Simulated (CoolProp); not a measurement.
CF3OCH3 (HFE-143m) at several states: Z from the reference equation and from simpler models built on Tc = 104.8 °C, pc = 3.645 MPa, ω = 0.289; each cubic takes its own stable root.

The numbers come from the reference Helmholtz-energy equation of state, Akasaka 2012 in CoolProp.

```json
[
 {"T (°C)": "3.25", "p (MPa)": "0.117", "phase": "gas", "reference": "0.9618"},
 {"T (°C)": "7.95", "p (MPa)": "0.0132", "phase": "gas", "reference": "0.9960"},
 {"T (°C)": "-21.05", "p (MPa)": "0.459", "phase": "liquid", "reference": "0.01780"},
 {"T (°C)": "-4.25", "p (MPa)": "7.2", "phase": "liquid", "reference": "0.2671"},
 {"T (°C)": "92.05", "p (MPa)": "0.0439", "phase": "gas", "reference": "0.9949"},
 {"T (°C)": "78.75", "p (MPa)": "7.2", "phase": "liquid", "reference": "0.2601"}
]
```

Q: How far does each simpler model (Redlich-Kwong, Soave-Redlich-Kwong) lie from the reference over these 6 states: mean and median of the absolute difference, and the worst?

A: 
- Redlich-Kwong: mean 11.9 %, median 11.6 %, worst +24.5 % at 78.75 °C and 7.2 MPa
- Soave-Redlich-Kwong: mean 9.8 %, median 9.3 %, worst +21.4 % at 78.75 °C and 7.2 MPa
